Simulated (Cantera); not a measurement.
Source: NASA polynomial tables (part measured, part estimated), evaluated in Cantera. Values are per mole of reaction as written; species without (g) are pure solids or liquids, kept so even where they would boil at 1 bar. VN, VO: taken at fixed stoichiometry.

2 VO + 6 H(g) + 2 NO(g) → V2O4 + 2 NH3(g)

```
T (K)  ΔH° (kJ)  ΔS° (J/K)  ΔG° (kJ)  log10 K
-----  --------  ---------  --------  -------
575     -2156.2     -719.0   -1742.8   158.32
675         ___        ___       ___      ___
775         ___        ___       ___      ___
875     -2171.1     -740.1   -1523.6    90.95
975     -2175.4     -744.7   -1449.3    77.64
1075    -2179.4     -748.6   -1374.7    66.79
1175    -2183.1     -751.9   -1299.6    57.77
1275    -2186.6     -754.7   -1224.3    50.16
1375    -2189.8     -757.2   -1148.7    43.64
1475    -2192.9     -759.4   -1072.9    37.99
1575        ___        ___       ___      ___
```

### Question
Some entries are withheld; supply them.

### Answer

- 675, ΔH° (kJ): -2161.6
- 675, ΔS° (J/K): -727.6
- 675, ΔG° (kJ): -1670.4
- 675, log10 K: 129.26
- 775, ΔH° (kJ): -2166.5
- 775, ΔS° (J/K): -734.5
- 775, ΔG° (kJ): -1597.3
- 775, log10 K: 107.66
- 1575, ΔH° (kJ): -2195.9
- 1575, ΔS° (J/K): -761.3
- 1575, ΔG° (kJ): -996.8
- 1575, log10 K: 33.06
